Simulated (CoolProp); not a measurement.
n-dodecane at 578.35 K and 4.22 MPa flows at 0.064 m/s in a round tube of 1 mm bore and 15 µm roughness, fully developed (64/Re and Nu = 3.66 if laminar; Colebrook and Gnielinski if turbulent). Each further row changes one setting.

Values from CoolProp's reference Helmholtz-energy equation of state, Lemmon 2004. It is a short technical equation, of lower accuracy than the large ones.

```json
[
 {"case": "as stated", "Reynolds number": "293", "Darcy friction factor": "0.218", "pressure drop (Pa/m)": "233", "heat-transfer coefficient (W/(m² K))": "305", "mass flow (kg/h)": "0.0943"},
 {"case": "velocity 0.128 m/s", "Reynolds number": "587", "Darcy friction factor": "0.109", "pressure drop (Pa/m)": "465", "heat-transfer coefficient (W/(m² K))": "305", "mass flow (kg/h)": "0.189"},
 {"case": "diameter 2 mm", "Reynolds number": "587", "Darcy friction factor": "0.109", "pressure drop (Pa/m)": "58.2", "heat-transfer coefficient (W/(m² K))": "153", "mass flow (kg/h)": "0.377"}
]
```

Viscosity comes from a separate model (Huber 2004). Thermal conductivity comes from a separate model (Huber 2004).
